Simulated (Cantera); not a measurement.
What does this Cantera script print?

```python
import numpy as np
import cantera as ct

gas_names = """
    ALF3 N2 NF3 AL F2
""".split()
cond_names = """
    AL(cr) AL(L)
""".split()


# ... load() reads the species with a 1 bar reference pressure and builds the phases ...
species = {s.name: s for s in load("nasa_gas.yaml", gas_names) + load("nasa_condensed.yaml", cond_names)}
# Each term lists the table entries of one substance; the one whose range holds T is used.
reactions = {
    '2 AlF3(g) + N2(g) = 2 Al + 2 NF3(g)':
        [(-2, ['ALF3']), (-1, ['N2']), (2, ['AL(cr)', 'AL(L)']), (2, ['NF3'])],
    '2 AlF3(g) = 2 Al(g) + 3 F2(g)':
        [(-2, ['ALF3']), (2, ['AL']), (3, ['F2'])],
}


def pick(names, T):
    return next(species[n] for n in names if species[n].thermo.min_temp <= T <= species[n].thermo.max_temp)


results = []
for label, terms in reactions.items():
    print(label)
    print("     T/K   dH/kJ  dS/(J/K)   dG/kJ   log10 K")
    for T in [300, 1373, 1473, 1573, 1673, 1773, 1873]:
        used = [(nu, pick(names, T)) for nu, names in terms]
        dH = sum(nu * s.thermo.h(T) for nu, s in used) / 1e6
        dS = sum(nu * s.thermo.s(T) for nu, s in used) / 1e3
        dG = dH - T * dS / 1e3
        logK = -dG * 1e6 / (ct.gas_constant * T * np.log(10))
        results.append((label, T, dH, dS, dG, logK, [s.name for _, s in used]))
        print(f"{T:8g} {dH:8.1f} {dS:8.1f} {dG:8.1f} {logK:8.2f}")
```

Output:

```
2 AlF3(g) + N2(g) = 2 Al + 2 NF3(g)
     T/K   dH/kJ  dS/(J/K)   dG/kJ   log10 K
     300   2155.2   -166.8   2205.3  -383.96
    1373   2203.7   -111.6   2356.9   -89.66
    1473   2207.0   -109.2   2367.9   -83.97
    1573   2210.4   -107.0   2378.8   -78.99
    1673   2213.8   -105.0   2389.4   -74.60
    1773   2217.2   -103.0   2399.8   -70.70
    1873   2220.6   -101.1   2410.0   -67.21
2 AlF3(g) = 2 Al(g) + 3 F2(g)
     T/K   dH/kJ  dS/(J/K)   dG/kJ   log10 K
     300   3078.0    384.2   2962.8  -515.86
    1373   3074.2    381.8   2550.0   -97.01
    1473   3073.6    381.4   2511.8   -89.07
    1573   3073.0    381.0   2473.7   -82.14
    1673   3072.3    380.6   2435.6   -76.04
    1773   3071.7    380.2   2397.6   -70.63
    1873   3071.1    379.9   2359.6   -65.80
```

Source: NASA polynomial tables (part measured, part estimated), evaluated in Cantera. Condensed species are held in their standard states even where they would react or evaporate.
